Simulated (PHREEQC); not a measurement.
PHREEQC input (ion-association model, wateq4f.dat):

```
SOLUTION 1
  temp 20
  units mmol/kgw
  pH 7 charge
  F 74.4
  Si 11
  N(-3) 22
  As(5) 28
END
```

Output (species under 1e-08 mol/kgw left out):

```
Initial solution 1.

-----------------------------Solution composition------------------------------

	Elements           Molality       Moles

	As(5)             2.800e-02   2.800e-02
	F                 7.440e-02   7.440e-02
	N(-3)             2.200e-02   2.200e-02
	Si                1.100e-02   1.100e-02

----------------------------Description of solution----------------------------

                                       pH  =   2.001      Charge balance
                                       pe  =   4.000
                        Activity of water  =   0.999
                 Ionic strength (mol/kgw)  =   4.461e-02
                       Mass of water (kg)  =   1.000e+00
                 Total alkalinity (eq/kg)  =  -8.040e-02
                       Temperature (°C)  =  20.00
                  Electrical balance (eq)  =   1.236e-13
 Percent error, 100*(Cat-|An|)/(Cat+|An|)  =   0.00
                               Iterations  =   9
                                  Total H  = 1.111929e+02
                                  Total O  = 5.561825e+01

----------------------------Distribution of species----------------------------

                                               Log       Log       Log    mole V
   Species          Molality    Activity  Molality  Activity     Gamma  cm³/mol

   H+              1.162e-02   9.984e-03    -1.935    -2.001    -0.066      0.00
   H2O             5.551e+01   9.986e-01     1.744    -0.001     0.000     18.05
As(5)         2.800e-02
   H3AsO4          1.705e-02   1.723e-02    -1.768    -1.764     0.004     (0)
   H2AsO4-         1.095e-02   9.078e-03    -1.961    -2.042    -0.081     (0)
   HAsO4-2         1.302e-07   6.153e-08    -6.885    -7.211    -0.326     (0)
F             7.440e-02
   SiF6-2          1.099e-02   5.292e-03    -1.959    -2.276    -0.317     (0)
   HF              7.402e-03   7.479e-03    -2.131    -2.126     0.004     (0)
   F-              6.655e-04   5.460e-04    -3.177    -3.263    -0.086     (0)
   H2F2            1.724e-04   1.742e-04    -3.763    -3.759     0.004     (0)
   HF2-            1.831e-05   1.502e-05    -4.737    -4.823    -0.086     (0)
N(-3)         2.200e-02
   NH4+            2.200e-02   1.824e-02    -1.658    -1.739    -0.081     (0)
Si            1.100e-02
   SiF6-2          1.099e-02   5.292e-03    -1.959    -2.276    -0.317     (0)
   H4SiO4          8.188e-06   8.272e-06    -5.087    -5.082     0.004     (0)

------------------------------Saturation indices-------------------------------

  Phase               SI** log IAP   log K(293 K,   1 atm)

  As2O5(cr)       -11.85     -3.53    8.32  As2O5
  Chalcedony       -1.47     -5.08   -3.61  SiO2
  Cristobalite     -1.43     -5.08   -3.66  SiO2
  H2(g)           -12.00    -15.13   -3.13  H2
  H2O(g)           -1.64     -0.00    1.64  H2O
  NH3(g)          -11.01     -9.14    1.87  NH3
  O2(g)           -60.91    -63.76   -2.85  O2
  Quartz           -1.03     -5.08   -4.06  SiO2
  Silicagel        -2.01     -5.08   -3.07  SiO2
  SiO2(a)          -2.33     -5.08   -2.75  SiO2

**For a gas, SI = log10(fugacity). Fugacity = pressure * phi / 1 atm.
  For ideal gases, phi = 1.
```

Precipitation was switched off in this run. SiF6-2 is the database's only silicon fluoride. Rows of some solids may be left out of the saturation table. The pe isn't typed and stays at its default of 4, so the indices of metals, sulfur and redox gases mean little.
